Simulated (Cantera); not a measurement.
Standard-state values (1 bar) from the NASA 1993 polynomials, evaluated with Cantera. Values are per mole of reaction as written; species without (g) are pure solids or liquids, kept so even where they would boil at 1 bar.

6 CsOH → 6 Cs(g) + 2 O₃(g) + 3 H₂(g)

| T (K) | ΔH° (kJ) | ΔS° (J/K) | ΔG° (kJ) | log10 K | condensed phases |
|---|---|---|---|---|---|
| 350 | 3236.5 | 1311.2 | 2777.5 | -414.52 | CsOH(s) |
| 500 | 3168.5 | 1162.6 | 2587.2 | -270.28 | CsOH(s) |
| 650 | (withheld) | (withheld) | (withheld) | (withheld) | CsOH(l) |
| 800 | 3087.8 | 1031.9 | 2262.3 | -147.71 | CsOH(l) |
| 950 | (withheld) | (withheld) | (withheld) | (withheld) | CsOH(l) |
| 1100 | 3038.5 | 979.5 | 1961.1 | -93.12 | CsOH(l) |
| 1250 | 3014.2 | 958.8 | 1815.7 | -75.87 | CsOH(l) |
| 1400 | (withheld) | (withheld) | (withheld) | (withheld) | CsOH(l) |
| 1550 | (withheld) | (withheld) | (withheld) | (withheld) | CsOH(l) |

What belongs in the gaps?


- 650, ΔH° (kJ): 3113.4
- 650, ΔS° (J/K): 1067.4
- 650, ΔG° (kJ): 2419.6
- 650, log10 K: -194.44
- 950, ΔH° (kJ): 3062.9
- 950, ΔS° (J/K): 1003.3
- 950, ΔG° (kJ): 2109.7
- 950, log10 K: -116.00
- 1400, ΔH° (kJ): 2990.4
- 1400, ΔS° (J/K): 940.8
- 1400, ΔG° (kJ): 1673.3
- 1400, log10 K: -62.43
- 1550, ΔH° (kJ): 2967.4
- 1550, ΔS° (J/K): 925.2
- 1550, ΔG° (kJ): 1533.4
- 1550, log10 K: -51.67
